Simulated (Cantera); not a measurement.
Reactions in the system Cr-H-N-O

Source: NASA polynomial tables (part measured, part estimated), evaluated in Cantera. Values are per mole of reaction as written; species without (g) are pure solids or liquids, kept so even where they would boil at 1 bar.

3 OH(g) + 3 H(g) + 2 CrN → 2 NH3(g) + Cr2O3

```csv
T (K),ΔH° (kJ),ΔS° (J/K),ΔG° (kJ),log10 K
623,-1781.4,-544.1,-1442.4,120.94
773,-1786.6,-551.6,-1360.2,91.91
923,-1790.6,-556.3,-1277.1,72.27
1073,-1793.8,-559.6,-1193.4,58.09
1223,-1796.3,-561.8,-1109.3,47.38
1373,-1798.4,-563.4,-1024.9,38.99
1523,-1800.0,-564.5,-940.3,32.25
1673,-1801.3,-565.3,-855.5,26.71
1823,-1802.3,-565.9,-770.7,22.08
```
